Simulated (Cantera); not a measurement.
An adiabatic, constant-volume homogeneous reactor starts with C₂H₄ : O₂ : N₂ = 1 : 5.08 : 19.1 (molar parts), equivalence ratio 0.59, at 975 K and 20.0 bar. Integrator tolerance rtol = 1e-08.

Computed with Cantera and GRI-Mech 3.0 (53 species, 325 reactions). GRI-Mech 3.0 was tuned for natural gas; its chemistry of ethylene as a main component is partial and can be far from experiment. The pressure lies above the range GRI-Mech 3.0 was tuned for (to about 10 atm). Below about 1000 K GRI-Mech 3.0 lacks low-temperature oxidation paths.

**Question.** What does this change do: 0.9 parts H2O added?

**Answer.** 
```
quantity                                                            before                                    after
---------------------------------  ---------------------------------------  ---------------------------------------
time of steepest temperature rise                                  47.2 ms                                  8.78 ms
temperature at 9.00 s                                               2609 K                                   2548 K
equilibrium temperature                                             2609 K                                   2548 K
x(C₂H₄) at 9.00 s                    <1e-12 (gas-phase equilibrium <1e-12)    <1e-12 (gas-phase equilibrium <1e-12)
x(O₂) at 9.00 s                      0.0740 (gas-phase equilibrium 0.0740)    0.0720 (gas-phase equilibrium 0.0720)
x(CH₂) at 9.00 s                     <1e-12 (gas-phase equilibrium <1e-12)    <1e-12 (gas-phase equilibrium <1e-12)
x(OH) at 9.00 s                    0.00500 (gas-phase equilibrium 0.00500)  0.00496 (gas-phase equilibrium 0.00496)
x(H₂O₂) at 9.00 s                  1.34e-6 (gas-phase equilibrium 1.34e-6)  1.63e-6 (gas-phase equilibrium 1.63e-6)
x(CO) at 9.00 s                    0.00248 (gas-phase equilibrium 0.00248)  0.00182 (gas-phase equilibrium 0.00182)
x(NO) at 9.00 s                      0.0160 (gas-phase equilibrium 0.0160)    0.0141 (gas-phase equilibrium 0.0141)
```

**Question.** What does this change do: initial temperature 975 to 1575 K?

**Answer.** 
```json
[
 {"quantity": "time of steepest temperature rise", "before": "47.2 ms", "after": "2.87 µs"},
 {"quantity": "temperature at 9.00 s", "before": "2609 K", "after": "2960 K"},
 {"quantity": "equilibrium temperature", "before": "2609 K", "after": "2960 K"},
 {"quantity": "x(C₂H₄) at 9.00 s", "before": "<1e-12 (gas-phase equilibrium <1e-12)", "after": "<1e-12 (gas-phase equilibrium <1e-12)"},
 {"quantity": "x(O₂) at 9.00 s", "before": "0.0740 (gas-phase equilibrium 0.0740)", "after": "0.0704 (gas-phase equilibrium 0.0704)"},
 {"quantity": "x(CH₂) at 9.00 s", "before": "<1e-12 (gas-phase equilibrium <1e-12)", "after": "<1e-12 (gas-phase equilibrium <1e-12)"},
 {"quantity": "x(OH) at 9.00 s", "before": "0.00500 (gas-phase equilibrium 0.00500)", "after": "0.0125 (gas-phase equilibrium 0.0125)"},
 {"quantity": "x(H₂O₂) at 9.00 s", "before": "1.34e-6 (gas-phase equilibrium 1.34e-6)", "after": "1.87e-6 (gas-phase equilibrium 1.87e-6)"},
 {"quantity": "x(CO) at 9.00 s", "before": "0.00248 (gas-phase equilibrium 0.00248)", "after": "0.0117 (gas-phase equilibrium 0.0117)"},
 {"quantity": "x(NO) at 9.00 s", "before": "0.0160 (gas-phase equilibrium 0.0160)", "after": "0.0255 (gas-phase equilibrium 0.0255)"}
]
```
Above 3000 K some thermodynamic fits are extrapolated.

**Question.** What does this change do: constant pressure in place of constant volume?

**Answer.** 
| quantity | before | after |
|---|---|---|
| time of steepest temperature rise | 47.2 ms | 47.4 ms |
| temperature at 9.00 s | 2609 K | 2312 K |
| equilibrium temperature | 2609 K | 2312 K |
| x(C₂H₄) at 9.00 s | <1e-12 (gas-phase equilibrium <1e-12) | <1e-12 (gas-phase equilibrium <1e-12) |
| x(O₂) at 9.00 s | 0.0740 (gas-phase equilibrium 0.0740) | 0.0774 (gas-phase equilibrium 0.0774) |
| x(CH₂) at 9.00 s | <1e-12 (gas-phase equilibrium <1e-12) | <1e-12 (gas-phase equilibrium <1e-12) |
| x(OH) at 9.00 s | 0.00500 (gas-phase equilibrium 0.00500) | 0.00250 (gas-phase equilibrium 0.00250) |
| x(H₂O₂) at 9.00 s | 1.34e-6 (gas-phase equilibrium 1.34e-6) | 4.42e-7 (gas-phase equilibrium 4.42e-7) |
| x(CO) at 9.00 s | 0.00248 (gas-phase equilibrium 0.00248) | 0.000795 (gas-phase equilibrium 0.000795) |
| x(NO) at 9.00 s | 0.0160 (gas-phase equilibrium 0.0160) | 0.00958 (gas-phase equilibrium 0.00958) |
